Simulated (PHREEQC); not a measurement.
PHREEQC input (ion-association model, wateq4f.dat):

```
SOLUTION 1
  temp 20
  units mmol/kgw
  pH 7 charge
  Se(4) 0.92
  S(6) 0.22
END
```

Output (species under 1e-10 mol/kgw left out):

```
Initial solution 1.

-----------------------------Solution composition------------------------------

	Elements           Molality       Moles

	S(6)              2.200e-04   2.200e-04
	Se(4)             9.200e-04   9.200e-04

----------------------------Description of solution----------------------------

                                       pH  =   3.006      Charge balance
                                       pe  =   4.000
                        Activity of water  =   1.000
                 Ionic strength (mol/kgw)  =   1.228e-03
                       Mass of water (kg)  =   1.000e+00
                 Total alkalinity (eq/kg)  =  -2.280e-03
                       Temperature (°C)  =  20.00
                  Electrical balance (eq)  =  -1.115e-13
 Percent error, 100*(Cat-|An|)/(Cat+|An|)  =  -0.00
                               Iterations  =   6
                                  Total H  = 1.110147e+02
                                  Total O  = 5.550986e+01

----------------------------Distribution of species----------------------------

                                               Log       Log       Log    mole V
   Species          Molality    Activity  Molality  Activity     Gamma  cm³/mol

   H+              1.024e-03   9.870e-04    -2.990    -3.006    -0.016      0.00
   H2O             5.551e+01   1.000e+00     1.744    -0.000     0.000     18.05
S(6)          2.200e-04
   SO4-2           2.043e-04   1.751e-04    -3.690    -3.757    -0.067     (0)
   HSO4-           1.569e-05   1.510e-05    -4.804    -4.821    -0.017     (0)
Se(4)         9.200e-04
   HSeO3-          5.999e-04   5.769e-04    -3.222    -3.239    -0.017     (0)
   H2SeO3          3.201e-04   3.202e-04    -3.495    -3.495     0.000     (0)
   SeO3-2          2.161e-09   1.848e-09    -8.665    -8.733    -0.068     (0)

------------------------------Saturation indices-------------------------------

  Phase               SI** log IAP   log K(293 K,   1 atm)

  H2(g)           -14.01    -17.14   -3.13  H2
  H2O(g)           -1.64     -0.00    1.64  H2O
  O2(g)           -56.89    -59.74   -2.85  O2
  SeO2             -6.36    -14.74   -8.38  SeO2

**For a gas, SI = log10(fugacity). Fugacity = pressure * phi / 1 atm.
  For ideal gases, phi = 1.
```

This is a speciation only: nothing precipitates in the calculation. Rows of some solids may be left out of the saturation table. The pe isn't typed and stays at its default of 4, so the indices of metals, sulfur and redox gases mean little.
